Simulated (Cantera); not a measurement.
## Adiabatic ignition

An adiabatic, constant-pressure homogeneous reactor starts with 6.57 % CH4, 13.7 % O2, 79.5 % N2, 0.256 % CO2, equivalence ratio 0.96, at 1248 K and 760 Torr.

Computed with Cantera and GRI-Mech 3.0 (53 species, 325 reactions).

```tsv
t (s)	T (K)	x CH4	x O2	x CH2CO	x H2O2	x CH2O	x OH
2.00e-6	1248	0.0657	0.137	<1e-12	1.36e-12	2.13e-12	8.66e-12
9.28e-6	1248	0.0657	0.137	<1e-12	2.85e-11	4.91e-11	2.19e-11
4.31e-5	1248	0.0657	0.137	<1e-12	5.50e-10	1.11e-9	5.80e-11
0.000200	1248	0.0657	0.137	<1e-12	7.50e-9	2.71e-8	3.14e-10
0.000928	1248	0.0657	0.137	<1e-12	4.10e-8	1.00e-6	2.52e-9
0.00431	1248	0.0656	0.137	3.62e-10	6.01e-8	3.40e-5	1.18e-8
0.0200	1254	0.0646	0.136	2.43e-7	5.20e-7	0.000424	6.82e-8
0.0928	2422	<1e-12	0.0103	<1e-12	7.38e-8	2.52e-11	0.00584
0.431	2422	<1e-12	0.0102	<1e-12	7.33e-8	2.53e-11	0.00581
2.00	2422	<1e-12	0.0102	<1e-12	7.33e-8	2.53e-11	0.00581
```
x: mole fraction; the columns are a selection and need not sum to one.

| Quantity | Value |
|---|---|
| time of steepest temperature rise | 34.8 ms |
| temperature at 2.00 s | 2422 K |
| equilibrium temperature | 2422 K |
| x(CH4) at 2.00 s | <1e-12 (gas-phase equilibrium <1e-12) |
| x(O2) at 2.00 s | 0.0102 (gas-phase equilibrium 0.0102) |
| x(CH2CO) at 2.00 s | <1e-12 (gas-phase equilibrium <1e-12) |
